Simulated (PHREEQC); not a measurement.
PHREEQC input (ion-association model, wateq4f.dat):

```
SOLUTION 1
  temp 25
  units mg/L
  pH 4.08
  pe 8.7
  Na 526
  K 1.41
  Ca 224
  Mg 63.3
  Cl 250
  S(6) 1800 as SO4
  Ba 2.75
  Al 63.7
END
```

Output (species under 1e-10 mol/kgw left out):

```
Initial solution 1.

-----------------------------Solution composition------------------------------

	Elements           Molality       Moles

	Al                2.368e-03   2.368e-03
	Ba                2.008e-05   2.008e-05
	Ca                5.605e-03   5.605e-03
	Cl                7.072e-03   7.072e-03
	K                 3.617e-05   3.617e-05
	Mg                2.611e-03   2.611e-03
	Na                2.295e-02   2.295e-02
	S(6)              1.879e-02   1.879e-02

----------------------------Description of solution----------------------------

                                       pH  =   4.080
                                       pe  =   8.700
                        Activity of water  =   0.999
                 Ionic strength (mol/kgw)  =   5.375e-02
                       Mass of water (kg)  =   1.000e+00
                 Total alkalinity (eq/kg)  =  -1.345e-04
                       Temperature (°C)  =  25.00
                  Electrical balance (eq)  =   2.037e-03
 Percent error, 100*(Cat-|An|)/(Cat+|An|)  =   2.94
                               Iterations  =   9
                                  Total H  = 1.110126e+02
                                  Total O  = 5.558141e+01

----------------------------Distribution of species----------------------------

                                               Log       Log       Log    mole V
   Species          Molality    Activity  Molality  Activity     Gamma  cm³/mol

   H+              9.776e-05   8.318e-05    -4.010    -4.080    -0.070      0.00
   OH-             1.491e-10   1.202e-10    -9.827    -9.920    -0.093     (0)
   H2O             5.551e+01   9.991e-01     1.744    -0.000     0.000     18.07
Al            2.368e-03
   AlSO4+          1.708e-03   1.395e-03    -2.767    -2.856    -0.088     (0)
   Al+3            3.263e-04   7.625e-05    -3.486    -4.118    -0.631     (0)
   Al(SO4)2-       3.125e-04   2.551e-04    -3.505    -3.593    -0.088     (0)
   AlOH+2          1.968e-05   9.098e-06    -4.706    -5.041    -0.335     (0)
   Al(OH)2+        1.039e-06   8.565e-07    -5.983    -6.067    -0.084     (0)
   AlHSO4+2        2.308e-08   1.029e-08    -7.637    -7.988    -0.351     (0)
   Al(OH)3         1.497e-09   1.516e-09    -8.825    -8.819     0.005     (0)
Ba            2.008e-05
   BaSO4           1.136e-05   1.150e-05    -4.945    -4.939     0.005     (0)
   Ba+2            8.727e-06   3.966e-06    -5.059    -5.402    -0.343     (0)
Ca            5.605e-03
   Ca+2            3.666e-03   1.700e-03    -2.436    -2.769    -0.334     (0)
   CaSO4           1.938e-03   1.962e-03    -2.713    -2.707     0.005     (0)
   CaHSO4+         1.170e-06   9.562e-07    -5.932    -6.019    -0.088     (0)
Cl            7.072e-03
   Cl-             7.072e-03   5.715e-03    -2.150    -2.243    -0.093     (0)
K             3.617e-05
   K+              3.478e-05   2.810e-05    -4.459    -4.551    -0.093     (0)
   KSO4-           1.385e-06   1.142e-06    -5.858    -5.942    -0.084     (0)
Mg            2.611e-03
   Mg+2            1.595e-03   7.589e-04    -2.797    -3.120    -0.323     (0)
   MgSO4           1.016e-03   1.029e-03    -2.993    -2.988     0.005     (0)
Na            2.295e-02
   Na+             2.230e-02   1.827e-02    -1.652    -1.738    -0.087     (0)
   NaSO4-          6.424e-04   5.297e-04    -3.192    -3.276    -0.084     (0)
S(6)          1.879e-02
   SO4-2           1.279e-02   5.784e-03    -1.893    -2.238    -0.345     (0)
   CaSO4           1.938e-03   1.962e-03    -2.713    -2.707     0.005     (0)
   AlSO4+          1.708e-03   1.395e-03    -2.767    -2.856    -0.088     (0)
   MgSO4           1.016e-03   1.029e-03    -2.993    -2.988     0.005     (0)
   NaSO4-          6.424e-04   5.297e-04    -3.192    -3.276    -0.084     (0)
   Al(SO4)2-       3.125e-04   2.551e-04    -3.505    -3.593    -0.088     (0)
   HSO4-           5.729e-05   4.677e-05    -4.242    -4.330    -0.088     (0)
   BaSO4           1.136e-05   1.150e-05    -4.945    -4.939     0.005     (0)
   KSO4-           1.385e-06   1.142e-06    -5.858    -5.942    -0.084     (0)
   CaHSO4+         1.170e-06   9.562e-07    -5.932    -6.019    -0.088     (0)
   AlHSO4+2        2.308e-08   1.029e-08    -7.637    -7.988    -0.351     (0)

------------------------------Saturation indices-------------------------------

  Phase               SI** log IAP   log K(298 K,   1 atm)

  Al(OH)3(a)       -2.68      8.12   10.80  Al(OH)3
  AlumK            -7.98    -13.15   -5.17  KAl(SO4)2:12H2O
  Alunite           4.50      3.10   -1.40  KAl3(SO4)2(OH)6
  Barite            2.33     -7.64   -9.97  BaSO4
  Basaluminite     -0.61     22.09   22.70  Al4(OH)10SO4
  Boehmite         -0.46      8.12    8.58  AlOOH
  Brucite         -11.80      5.04   16.84  Mg(OH)2
  Diaspore          1.24      8.12    6.88  AlOOH
  Epsomite         -3.22     -5.36   -2.14  MgSO4:7H2O
  Gibbsite          0.01      8.12    8.11  Al(OH)3
  Gypsum           -0.43     -5.01   -4.58  CaSO4:2H2O
  H2(g)           -25.56    -28.71   -3.15  H2
  H2O(g)           -1.51     -0.00    1.51  H2O
  Halite           -5.56     -3.98    1.58  NaCl
  Jurbanite         0.95     -2.28   -3.23  AlOHSO4
  Mirabilite       -4.60     -5.72   -1.11  Na2SO4:10H2O
  O2(g)           -32.07    -34.96   -2.89  O2
  Portlandite     -17.41      5.39   22.80  Ca(OH)2
  Thenardite       -5.54     -5.71   -0.18  Na2SO4

**For a gas, SI = log10(fugacity). Fugacity = pressure * phi / 1 atm.
  For ideal gases, phi = 1.
```

No solid was allowed to form. Examples of supersaturated solids here: Barite. Others may be too. Rows of some solids may be left out of the saturation table.
